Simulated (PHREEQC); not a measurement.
City or well water: an equilibrium model

Synthetic water in mg/kgw, 70 °C, pH 6.9, pe 10.6:

```
constituent              mg/kgw
-----------------------  ------
Na                         4.74
K                          10.5
Ca                         40.9
Mg                         6.61
Cl                         39.2
S(6) as SO4                43.8
Alkalinity as HCO3         58.6
Ba                        0.974
O(0) (dissolved oxygen)  0.0467
```

Cl is adjusted to close the charge balance.
Valence states are taken as typed.

The numbers come from PHREEQC with the ion-association model, phreeqc.dat.

This is a speciation only: nothing precipitates in the calculation.

**Question.** Estimate the ionic strength.

**Answer.** ionic strength 0.00448 mol/kgw.

**Question.** In which forms is S present?

**Answer.** SO4-2 83 %, CaSO4 10 %, MgSO4 6.8 % of the S.

Saturation is exceeded, for instance for Barite; the values hold only as long as no solid forms. Complexes and solids missing from the database can't appear. Constants without temperature data keep their 25 °C values here.
